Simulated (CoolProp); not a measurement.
A simple Rankine cycle with R1234ze(Z): condensing at 328.15 K, boiler at 2.9 MPa, turbine inlet 417.4 K, turbine efficiency 0.85, pump efficiency 0.8, no recuperator. Each further row changes one setting.

The numbers come from the reference Helmholtz-energy equation of state, Akasaka 2019 in CoolProp.

```
case                             thermal efficiency (%)  net work (kJ/kg)  heat in (kJ/kg)  turbine exit temperature (K)  volume ratio over the turbine
-------------------------------  ----------------------  ----------------  ---------------  ----------------------------  -----------------------------
as stated                                          12.7              28.9              227                         339.8                           8.51
turbine inlet 437.4 K                              13.1              34.2              261                         368.0                           7.48
condensing temperature 320.15 K                    13.9              33.0              237                         333.1                           10.7
boiler pressure 2.03 MPa                           11.2              28.2              251                         364.4                           4.93
turbine efficiency 0.75                            11.1              25.2              227                         343.4                           8.66
```
